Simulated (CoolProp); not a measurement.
The fluid at 293.15 K and 0.00652 MPa expands adiabatically to 0.00206 MPa with isentropic efficiency 0.8. The same conditions are run with several fluids, on thermodynamics alone (safety and materials aside).

Values from CoolProp's reference Helmholtz-energy equation of state of each fluid (n-perfluorohexane: Gao 2022; acetone: Lemmon 2006; neopentane: Lemmon 2006; R123: Younglove 1994).

### Question
Rank n-perfluorohexane, acetone, neopentane, R123 by work (kJ/kg), highest first.

### Answer
acetone (36.0), neopentane (29.8), R123 (14.0), n-perfluorohexane (6.51)

| fluid | final temperature (K) | final density (kg/m³) |
|---|---|---|
| n-perfluorohexane | 284.9 | 0.295 |
| acetone | 263.4 | 0.0548 |
| neopentane | 274.4 | 0.0652 |
| R123 | 271.5 | 0.140 |
